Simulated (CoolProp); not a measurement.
The fluid at 402.02 K and 7.07 MPa is throttled through a valve to 2.39 MPa with no heat exchange. The same conditions are run with several fluids, on thermodynamics alone (safety and materials aside).

Computed with CoolProp (reference Helmholtz-energy equation of state of each fluid (CH3F (R41): Lemmon 2006; R134a: Tillner-Roth 1994; R1234yf: Lemmon 2022; R1234ze(E): Thol 2016; R115: Lemmon 2016)).

Question: Rank CH3F (R41), R134a, R1234yf, R1234ze(E), R115 by temperature change (K), highest first.

Answer: CH3F (R41) (-37.6), R1234ze(E) (-40.6), R115 (-43.2), R1234yf (-51.4), R134a (-53.4)

```tsv
fluid	final phase	final density (kg/m³)
CH3F (R41)	gas	30.0
R134a	two-phase, vapour fraction 0.882	151
R1234yf	two-phase, vapour fraction 0.991	167
R1234ze(E)	two-phase, vapour fraction 0.667	210
R115	gas	180
```
